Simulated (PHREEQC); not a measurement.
PHREEQC input (ion-association model, phreeqc.dat):

```
SOLUTION 1
  temp 25
  pressure 100
  units mmol/kgw
  pH 7 charge
  S(-2) 9
  Na 18.031
  Cl 0.223
  Zn 0.096
END
```

Output (species under 1e-08 mol/kgw left out):

```
Initial solution 1.

-----------------------------Solution composition------------------------------

	Elements           Molality       Moles

	Cl                2.230e-04   2.230e-04
	Na                1.803e-02   1.803e-02
	S(-2)             9.000e-03   9.000e-03
	Zn                9.600e-05   9.600e-05

----------------------------Description of solution----------------------------

                                       pH  =  11.802      Charge balance
                                       pe  =   4.000
    Specific Conductance (µS/cm,  25°C)  = 2841
                        Density (g/cm³)  =   1.00223
                               Volume (L)  =   0.99864
                        Activity of water  =   0.999
                 Ionic strength (mol/kgw)  =   1.899e-02
                       Mass of water (kg)  =   1.000e+00
                 Total alkalinity (eq/kg)  =   1.800e-02
                       Temperature (°C)  =  25.00
                           Pressure (atm)  = 100.00
                  Electrical balance (eq)  =   6.075e-18
 Percent error, 100*(Cat-|An|)/(Cat+|An|)  =   0.00
                               Iterations  =  16
                                  Total H  = 1.110285e+02
                                  Total O  = 5.551426e+01

----------------------------Distribution of species----------------------------

                                               Log       Log       Log    mole V
   Species          Molality    Activity  Molality  Activity     Gamma  cm³/mol

   OH-             8.040e-03   6.996e-03    -2.095    -2.155    -0.060     -3.63
   H2O             5.551e+01   9.994e-01     1.744    -0.000     0.000     17.99
Cl            2.230e-04
   Cl-             2.230e-04   1.943e-04    -3.652    -3.711    -0.060     18.23
Na            1.803e-02
   Na+             1.803e-02   1.580e-02    -1.744    -1.801    -0.057     -1.01
S(-2)         9.000e-03
   HS-             7.837e-03   6.820e-03    -2.106    -2.166    -0.060     20.74
   S-2             9.600e-04   5.677e-04    -3.018    -3.246    -0.228     (0)
   Zn(HS)2         8.543e-05   8.581e-05    -4.068    -4.066     0.002     (0)
   Zn(HS)3-        1.053e-05   9.199e-06    -4.978    -5.036    -0.059     (0)
   H2S             8.773e-08   8.811e-08    -7.057    -7.055     0.002     36.99
Zn            9.600e-05
   Zn(HS)2         8.543e-05   8.581e-05    -4.068    -4.066     0.002     (0)
   Zn(HS)3-        1.053e-05   9.199e-06    -4.978    -5.036    -0.059     (0)
   Zn(OH)3-        2.578e-08   2.253e-08    -7.589    -7.647    -0.059     (0)
   Zn(OH)2         1.041e-08   1.046e-08    -7.982    -7.980     0.002     (0)

------------------------------Saturation indices-------------------------------

  Phase               SI** log IAP   log K(298 K, 100 atm)

  H2(g)           -31.65    -34.80   -3.15  H2
  H2O(g)           -1.47     -0.00    1.47  H2O
  H2S(g)           -5.94    -13.97   -8.03  H2S
  Halite           -7.10     -5.51    1.59  NaCl
  O2(g)           -19.92    -22.86   -2.95  O2
  Sphalerite        6.54     -5.07  -11.61  ZnS
  Sulfur           19.73     24.55    4.82  S
  Zn(OH)2(e)       -2.58      8.90   11.48  Zn(OH)2

**For a gas, SI = log10(fugacity). Fugacity = pressure * phi / 1 atm.
  For ideal gases, phi = 1.
```

Precipitation was switched off in this run. Under pressure, the constants of complexes without a molar volume in the database are unreliable. With this much S-2 the pH rests on the database's HS-/S-2 constant; if that pK is higher, the solution is more alkaline. The database's pK near 12.9 for HS-/S-2 is now thought far too low, so its S-2 is overstated. Rows of some solids may be left out of the saturation table. The pe isn't typed and stays at its default of 4, so the indices of metals, sulfur and redox gases mean little. Solids without a molar volume get a wrong pressure term in the table.
